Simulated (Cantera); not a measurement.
Input: 1 mol Pb, 0.72 mol CO, 0.3 mol NH3, equilibrated at 750 °C and 10.0 Pa.

These are equilibrium values from Cantera (NASA tables, ideal gas, pure condensed phases), not measurements of a reactor. Candidate condensed phases: C, C6H6, C7H8, C8H18, H2O, Pb, PbO, PbO2, Pb3O4; 139 gas species. Kinetics and transport are ignored.

Base state: CO 0.400, Pb 0.267, H2 0.250, N2 0.0832 (mole fractions); condensed: Pb(l).

Question: What changes in the equilibrium state with this change: temperature from 750 °C to 977 °C?

Answer: 
```csv
species,before,after
Pb,0.267,0.431
CO,0.400,0.310
H2,0.250,0.194
N2,0.0832,0.0647
H,2.08e-7,2.13e-5
"Pb(l), mol",0.518,0
```

Question: What changes in the equilibrium state with this change: temperature from 750 °C to 1600 °C?

Answer: 
```tsv
species	before	after
Pb	0.267	0.425
CO	0.400	0.306
H2	0.250	0.178
H	2.08e-7	0.0272
N2	0.0832	0.0638
Pb(l), mol	0.518	0
```
